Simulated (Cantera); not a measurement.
Cantera run:

```python
import numpy as np
import cantera as ct

gas_names = """
    NO2 TiO N2 NO N N2O
""".split()
cond_names = """
    Ti2O3(a) Ti2O3(b) Ti2O3(L) TiO(a) TiO(b) TiO(L) Ti3O5(a) Ti3O5(b) Ti3O5(L) Ti(a) Ti(b) Ti(L)
""".split()


# ... load() reads the species with a 1 bar reference pressure and builds the phases ...
species = {s.name: s for s in load("nasa_gas.yaml", gas_names) + load("nasa_condensed.yaml", cond_names)}
# Each term lists the table entries of one substance; the one whose range holds T is used.
reactions = {
    '2 NO2(g) + 8 TiO(g) = 4 Ti2O3 + N2(g)':
        [(-2, ['NO2']), (-8, ['TiO']), (4, ['Ti2O3(a)', 'Ti2O3(b)', 'Ti2O3(L)']), (1, ['N2'])],
    '3 TiO + 2 NO(g) = Ti3O5 + 2 N(g)':
        [(-3, ['TiO(a)', 'TiO(b)', 'TiO(L)']), (-2, ['NO']), (1, ['Ti3O5(a)', 'Ti3O5(b)', 'Ti3O5(L)']), (2, ['N'])],
    'Ti + 3 Ti3O5 = 5 Ti2O3':
        [(-1, ['Ti(a)', 'Ti(b)', 'Ti(L)']), (-3, ['Ti3O5(a)', 'Ti3O5(b)', 'Ti3O5(L)']), (5, ['Ti2O3(a)', 'Ti2O3(b)', 'Ti2O3(L)'])],
    'N2O(g) + Ti = TiO + 2 N(g)':
        [(-1, ['N2O']), (-1, ['Ti(a)', 'Ti(b)', 'Ti(L)']), (1, ['TiO(a)', 'TiO(b)', 'TiO(L)']), (2, ['N'])],
}


def pick(names, T):
    return next(species[n] for n in names if species[n].thermo.min_temp <= T <= species[n].thermo.max_temp)


results = []
for label, terms in reactions.items():
    print(label)
    print("     T/K   dH/kJ  dS/(J/K)   dG/kJ   log10 K")
    for T in [1298, 1373, 1448, 1523, 1598, 1673, 1748, 1823, 1898, 1973, 2048]:
        used = [(nu, pick(names, T)) for nu, names in terms]
        dH = sum(nu * s.thermo.h(T) for nu, s in used) / 1e6
        dS = sum(nu * s.thermo.s(T) for nu, s in used) / 1e3
        dG = dH - T * dS / 1e3
        logK = -dG * 1e6 / (ct.gas_constant * T * np.log(10))
        results.append((label, T, dH, dS, dG, logK, [s.name for _, s in used]))
        print(f"{T:8g} {dH:8.1f} {dS:8.1f} {dG:8.1f} {logK:8.2f}")
```

Result:

```
2 NO2(g) + 8 TiO(g) = 4 Ti2O3 + N2(g)
     T/K   dH/kJ  dS/(J/K)   dG/kJ   log10 K
    1298  -6389.1  -1571.1  -4349.8   175.04
    1373  -6372.9  -1558.9  -4232.4   161.02
    1448  -6356.5  -1547.4  -4116.0   148.47
    1523  -6340.1  -1536.3  -4000.3   137.20
    1598  -6323.6  -1525.7  -3885.5   127.00
    1673  -6307.1  -1515.6  -3771.4   117.75
    1748  -6290.5  -1505.9  -3658.1   109.31
    1823  -6273.9  -1496.6  -3545.5   101.59
    1898  -6257.2  -1487.6  -3433.6    94.49
    1973  -6240.5  -1479.0  -3322.4    87.96
    2048  -6223.7  -1470.7  -3211.8    81.92
3 TiO + 2 NO(g) = Ti3O5 + 2 N(g)
     T/K   dH/kJ  dS/(J/K)   dG/kJ   log10 K
    1298    -55.8    -47.9      6.4    -0.26
    1373    -55.7    -47.9     10.0    -0.38
    1448    -55.6    -47.8     13.6    -0.49
    1523    -55.6    -47.8     17.2    -0.59
    1598    -55.7    -47.9     20.8    -0.68
    1673    -55.8    -47.9     24.4    -0.76
    1748    -55.9    -48.0     28.0    -0.84
    1823    -56.1    -48.1     31.6    -0.91
    1898    -56.4    -48.3     35.2    -0.97
    1973    -56.6    -48.4     38.8    -1.03
    2048   -181.7   -110.2     44.0    -1.12
Ti + 3 Ti3O5 = 5 Ti2O3
     T/K   dH/kJ  dS/(J/K)   dG/kJ   log10 K
    1298   -200.7    -27.1   -165.5     6.66
    1373   -197.8    -24.9   -163.6     6.22
    1448   -195.6    -23.3   -161.8     5.84
    1523   -194.1    -22.3   -160.1     5.49
    1598   -193.4    -21.9   -158.4     5.18
    1673   -193.4    -21.9   -156.8     4.89
    1748   -194.2    -22.4   -155.1     4.64
    1823   -195.9    -23.3   -153.4     4.40
    1898   -198.3    -24.6   -151.6     4.17
    1973   -216.3    -33.9   -149.5     3.96
    2048   -220.8    -36.1   -146.9     3.75
N2O(g) + Ti = TiO + 2 N(g)
     T/K   dH/kJ  dS/(J/K)   dG/kJ   log10 K
    1298    336.2    113.2    189.2    -7.61
    1373    337.6    114.2    180.7    -6.87
    1448    338.9    115.2    172.1    -6.21
    1523    340.3    116.1    163.4    -5.60
    1598    341.6    117.0    154.7    -5.06
    1673    342.9    117.8    145.9    -4.55
    1748    344.2    118.5    137.0    -4.09
    1823    345.5    119.2    128.1    -3.67
    1898    346.7    119.9    119.1    -3.28
    1973    333.2    112.9    110.3    -2.92
    2048    375.5    133.9    101.3    -2.58
```

Standard-state values (1 bar) from the NASA 1993 polynomials, evaluated with Cantera. TiO: taken at fixed stoichiometry. Condensed species are held in their standard states even where they would react or evaporate.
